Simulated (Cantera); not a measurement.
Cantera with NASA thermochemical tables; ideal gases at 1 bar, condensed phases pure. Values are per mole of reaction as written; species without (g) are pure solids or liquids, kept so even where they would boil at 1 bar.

Mg(OH)₂ + 2 C₃H₈(g) + Mg = 2 MgO + 3 C₂H₆(g)

```tsv
T (K)	ΔH° (kJ)	ΔS° (J/K)	ΔG° (kJ)	log10 K	condensed phases
300	(withheld)	(withheld)	(withheld)	(withheld)	Mg(OH)₂(s), Mg(s), MgO(s)
798	-333.0	80.2	-397.0	25.99	Mg(OH)₂(s), Mg(s), MgO(s)
823	(withheld)	(withheld)	(withheld)	(withheld)	Mg(OH)₂(s), Mg(s), MgO(s)
848	-334.4	78.6	-401.0	24.70	Mg(OH)₂(s), Mg(s), MgO(s)
873	-335.1	77.8	-402.9	24.11	Mg(OH)₂(s), Mg(s), MgO(s)
898	-335.7	77.0	-404.9	23.55	Mg(OH)₂(s), Mg(s), MgO(s)
923	-336.4	76.2	-406.8	23.02	Mg(OH)₂(s), Mg(s), MgO(s)
948	-345.6	66.4	-408.5	22.51	Mg(OH)₂(s), Mg(l), MgO(s)
973	-346.3	65.6	-410.1	22.02	Mg(OH)₂(s), Mg(l), MgO(s)
```

Question: What belongs in the gaps?

Answer: 
- 300, ΔH° (kJ): -320.0
- 300, ΔS° (J/K): 105.0
- 300, ΔG° (kJ): -351.5
- 300, log10 K: 61.21
- 823, ΔH° (kJ): -333.7
- 823, ΔS° (J/K): 79.4
- 823, ΔG° (kJ): -399.0
- 823, log10 K: 25.32
